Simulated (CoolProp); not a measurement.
A single-stage vapour-compression cycle with the fluid: evaporating at 258.15 K (dew point), condensing at 308.15 K (bubble point), superheat 8 K, subcooling 2 K, compressor efficiency 0.85, no pressure losses. The same conditions are run with several fluids, on thermodynamics alone (safety and materials aside).

Computed with CoolProp (reference Helmholtz-energy equation of state of each fluid (R227EA: Lemmon 2016; R142b: Lemmon 2006; n-pentane: Thol 2019; R125: Lemmon 2005; R1234yf: Lemmon 2022; isopentane: Lemmon 2006)).

### Question
Rank R227EA, R142b, n-pentane, R125, R1234yf, isopentane by cooling COP, highest first.

### Answer
n-pentane (3.70), isopentane (3.67), R142b (3.65), R1234yf (3.34), R227EA (3.23), R125 (3.04)

| fluid | pressure ratio | discharge temperature (K) | refrigerating effect (kJ/kg) | volumetric capacity (kJ/m³) |
|---|---|---|---|---|
| R227EA | 5.69 | 308.2 | 82.6 | 713 |
| R142b | 5.73 | 329.7 | 172 | 638 |
| n-pentane | 8.29 | 317.9 | 300 | 116 |
| R125 | 4.39 | 321.3 | 88.0 | 2140 |
| R1234yf | 4.87 | 317.5 | 116 | 1170 |
| isopentane | 7.47 | 316.3 | 280 | 160 |
